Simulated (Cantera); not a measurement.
A closed system holds: 1 mol CHF3, 1.5 mol F2, 2.6 mol H2, held at 1.33 mbar.

These are equilibrium values from Cantera (NASA tables, ideal gas, pure condensed phases), not measurements of a reactor. Candidate condensed phases: C, C6H6, C7H8, C8H18; 95 gas species. Rates play no part. All values below are at 1850 K.

Base state: HF 0.983, H2 0.0155, H 0.00184, F 2.48e-5 (mole fractions); condensed: C(graphite).

**Question.** What changes in the equilibrium state with this change: H2 from 2.6 to 17 mol?

**Answer.** 
```csv
species,before,after
H2,0.0155,0.697
HF,0.983,0.291
H,0.00184,0.0123
C2H2 (acetylene),4.05e-6,0.000182
F,2.48e-5,1.09e-6
"C(graphite), mol",1.000,0.992
```

**Question.** What changes in the equilibrium state with this change: H2 from 2.6 to 15 mol?

**Answer.** 
```json
[
 {"species": "H2", "before": "0.0155", "after": "0.665"},
 {"species": "HF", "before": "0.983", "after": "0.322"},
 {"species": "H", "before": "0.00184", "after": "0.0120"},
 {"species": "C2H2 (acetylene)", "before": "4.05e-6", "after": "0.000174"},
 {"species": "F", "before": "2.48e-5", "after": "1.24e-6"},
 {"species": "C(graphite), mol", "before": "1.000", "after": "0.994"}
]
```
